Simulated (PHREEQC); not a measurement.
Part of a PHREEQC output (ion-association model, phreeqc.dat) (species under 1e-09 mol/kgw left out):

```
Initial solution 1.

-----------------------------Solution composition------------------------------

	Elements           Molality       Moles

	Cl                7.500e-02   7.500e-02
	Li                3.600e-03   3.600e-03
	S(6)              1.800e-03   1.800e-03

----------------------------Description of solution----------------------------

                                       pH  =   1.211      Charge balance
                                       pe  =   4.000
    Specific Conductance (µS/cm,  25°C)  = 26907
                        Density (g/cm³)  =   0.99854
                               Volume (L)  =   1.00440
                        Activity of water  =   0.997
                 Ionic strength (mol/kgw)  =   7.769e-02
                       Mass of water (kg)  =   1.000e+00
                 Total alkalinity (eq/kg)  =  -7.500e-02
                       Temperature (°C)  =  25.00
                  Electrical balance (eq)  =  -8.988e-17
 Percent error, 100*(Cat-|An|)/(Cat+|An|)  =  -0.00
                               Iterations  =   9
                                  Total H  = 1.110874e+02
                                  Total O  = 5.551342e+01

----------------------------Distribution of species----------------------------

                                               Log       Log       Log    mole V
   Species          Molality    Activity  Molality  Activity     Gamma  cm³/mol

   H+              7.365e-02   6.155e-02    -1.133    -1.211    -0.078      0.00
   H2O             5.551e+01   9.974e-01     1.744    -0.001     0.000     18.07
Cl            7.500e-02
   Cl-             7.500e-02   5.884e-02    -1.125    -1.230    -0.105     18.30
Li            3.600e-03
   Li+             3.597e-03   2.912e-03    -2.444    -2.536    -0.092     -1.18
   LiSO4-          2.861e-06   2.286e-06    -5.543    -5.641    -0.098     (0)
S(6)          1.800e-03
   HSO4-           1.352e-03   1.076e-03    -2.869    -2.968    -0.099     40.50
   SO4-2           4.447e-04   1.798e-04    -3.352    -3.745    -0.393     15.44
   LiSO4-          2.861e-06   2.286e-06    -5.543    -5.641    -0.098     (0)

------------------------------Saturation indices-------------------------------

  Phase               SI** log IAP   log K(298 K,   1 atm)

  H2(g)           -10.47    -13.57   -3.10  H2
  H2O(g)           -1.50     -0.00    1.50  H2O
  O2(g)           -62.35    -65.24   -2.89  O2

**For a gas, SI = log10(fugacity). Fugacity = pressure * phi / 1 atm.
  For ideal gases, phi = 1.
```

What share of the S does its main species hold, and what mean charge does dissolved S carry?

HSO4- holds 75 % of the S; over all its species the charge per S is -1.25.

Precipitation was switched off in this run. Rows of some solids may be left out of the saturation table. The pe isn't typed and stays at its default of 4, so the indices of metals, sulfur and redox gases mean little.
